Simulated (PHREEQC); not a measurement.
Predominance of As at 10 °C: total As 0.0004 mol/kgw, in an inert sodium salt; pH is set by adding NaOH or an inert acid, and the ionic strength runs from 0.011 to 0.13 mol/kgw over the map. No CO2 enters from the air. The second axis is pe, inside the stability field of water, with full redox equilibrium. The run lets Arsenolite, As_native precipitate or redissolve, and no other solid.  Each point names the form that holds most of the As.

Computed with PHREEQC (ion-association model, wateq4f.dat).

Q: At pe = -2, how does the predominant form change with pH (grid from 3 to 13, step 1)?

A: As_native (solid) at pH 3 to 5; H3AsO3 (aq) at pH 6 to 8; HAsO4-2 at pH 9 to 11; AsO4-3 at pH 12 to 13.

Q: At pe = 2, how does the predominant form change with pH (grid from 1 to 13, step 1)?

A: As_native (solid) at pH 1; H3AsO3 (aq) at pH 2 to 6; H2AsO4- at pH 7; HAsO4-2 at pH 8 to 11; AsO4-3 at pH 12 to 13.

Phases and species missing from the database can't appear, and slow reactions may keep a real system off this map. Constants without temperature data keep their 25 °C values here.
